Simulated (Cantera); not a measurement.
A perfectly stirred reactor is fed with C₂H₆ : O₂ : N₂ = 1 : 5.47 : 20.6 (molar parts), at 7500 Torr; it is adiabatic with a 775 K inlet, and is followed from long to short residence time, starting on the burning branch (τ in s: 0.049, 0.021, 0.0092, 0.004, 0.0017, 0.00076, 0.00033, 0.00014, 6.3e-05).

Computed with Cantera and GRI-Mech 3.0 (53 species, 325 reactions).

Problem. Predict: blow-out, bracketed by the residence times tried; x(C₂H₆) at τ = 49.0 ms; x(O₂) at τ = 49.0 ms; x(NO) at τ = 49.0 ms; x(N₂O) at τ = 49.0 ms; x(H₂) at τ = 49.0 ms; x(C₂H₆) at τ = 1.70 ms; x(O₂) at τ = 1.70 ms; x(NO) at τ = 1.70 ms; x(N₂O) at τ = 1.70 ms; x(H₂) at τ = 1.70 ms.

Solution. blow-out, bracketed by the residence times tried: burning at 63.0 µs, the shortest tried
x(C₂H₆) at τ = 49.0 ms: 1.20e-7
x(O₂) at τ = 49.0 ms: 0.0705
x(NO) at τ = 49.0 ms: 0.00127
x(N₂O) at τ = 49.0 ms: 1.09e-6
x(H₂) at τ = 49.0 ms: 0.000106
x(C₂H₆) at τ = 1.70 ms: 2.75e-6
x(O₂) at τ = 1.70 ms: 0.0714
x(NO) at τ = 1.70 ms: 0.000126
x(N₂O) at τ = 1.70 ms: 1.78e-6
x(H₂) at τ = 1.70 ms: 0.000238
